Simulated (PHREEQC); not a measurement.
Part of a PHREEQC output (ion-association model, wateq4f.dat) (species under 1e-09 mol/kgw left out):

```
Initial solution 1.

-----------------------------Solution composition------------------------------

	Elements           Molality       Moles

	K                 2.900e-02   2.900e-02
	N(5)              2.000e-03   2.000e-03
	Ni                1.200e-01   1.200e-01
	P                 2.900e-02   2.900e-02
	S(6)              1.200e-01   1.200e-01

----------------------------Description of solution----------------------------

                                       pH  =   3.482      Charge balance
                                       pe  =   4.000
                        Activity of water  =   0.996
                 Ionic strength (mol/kgw)  =   2.847e-01
                       Mass of water (kg)  =   1.000e+00
                 Total alkalinity (eq/kg)  =  -2.000e-03
                       Temperature (°C)  =  23.00
                  Electrical balance (eq)  =  -1.731e-14
 Percent error, 100*(Cat-|An|)/(Cat+|An|)  =  -0.00
                               Iterations  =  12
                                  Total H  = 1.110724e+02
                                  Total O  = 5.610822e+01

----------------------------Distribution of species----------------------------

                                               Log       Log       Log    mole V
   Species          Molality    Activity  Molality  Activity     Gamma  cm³/mol

   H+              4.199e-04   3.295e-04    -3.377    -3.482    -0.105      0.00
   H2O             5.551e+01   9.959e-01     1.744    -0.002     0.000     18.06
K             2.900e-02
   K+              2.632e-02   1.805e-02    -1.580    -1.744    -0.164     (0)
   KSO4-           2.681e-03   1.945e-03    -2.572    -2.711    -0.139     (0)
   KHPO4-          1.841e-07   1.336e-07    -6.735    -6.874    -0.139     (0)
N(5)          2.000e-03
   NO3-            2.000e-03   1.328e-03    -2.699    -2.877    -0.178     (0)
Ni            1.200e-01
   Ni+2            6.533e-02   1.911e-02    -1.185    -1.719    -0.534     (0)
   NiSO4           5.450e-02   5.819e-02    -1.264    -1.235     0.028     (0)
   Ni(SO4)2-2      1.727e-04   5.052e-05    -3.763    -4.297    -0.534     (0)
   NiOH+           9.412e-09   6.922e-09    -8.026    -8.160    -0.133     (0)
P             2.900e-02
   H2PO4-          2.808e-02   2.037e-02    -1.552    -1.691    -0.139     (0)
   H3PO4           9.036e-04   9.648e-04    -3.044    -3.016     0.028     (0)
   HPO4-2          1.438e-05   3.796e-06    -4.842    -5.421    -0.578     (0)
   KHPO4-          1.841e-07   1.336e-07    -6.735    -6.874    -0.139     (0)
S(6)          1.200e-01
   SO4-2           6.178e-02   1.589e-02    -1.209    -1.799    -0.590     (0)
   NiSO4           5.450e-02   5.819e-02    -1.264    -1.235     0.028     (0)
   KSO4-           2.681e-03   1.945e-03    -2.572    -2.711    -0.139     (0)
   HSO4-           6.911e-04   4.874e-04    -3.160    -3.312    -0.152     (0)
   Ni(SO4)2-2      1.727e-04   5.052e-05    -3.763    -4.297    -0.534     (0)

------------------------------Saturation indices-------------------------------

  Phase               SI** log IAP   log K(296 K,   1 atm)

  Bunsenite        -7.32      5.24   12.57  NiO
  H2(g)           -14.96    -18.11   -3.14  H2
  H2O(g)           -1.56     -0.00    1.56  H2O
  Morenosite       -1.16     -3.53   -2.37  NiSO4:7H2O
  Ni(OH)2          -5.41      5.24   10.65  Ni(OH)2
  Ni3(PO4)2        -2.46    -33.76  -31.30  Ni3(PO4)2
  Ni4(OH)6SO4     -19.79     12.21   32.00  Ni4(OH)6SO4
  O2(g)           -53.94    -56.82   -2.88  O2
  Retgersite       -1.48     -3.53   -2.05  NiSO4:6H2O

**For a gas, SI = log10(fugacity). Fugacity = pressure * phi / 1 atm.
  For ideal gases, phi = 1.
```

What share of the S does its main species hold, and what mean charge does dissolved S carry?

SO4-2 holds 51 % of the S; over all its species the charge per S is -1.06.

This is a speciation only: nothing precipitates in the calculation. H3PO4, which wateq4f.dat lacks, is added to it with the constant of phreeqc.dat. The database has no phosphate complexes of Ni. Rows of some solids may be left out of the saturation table. The pe isn't typed and stays at its default of 4, so the indices of metals, sulfur and redox gases mean little.
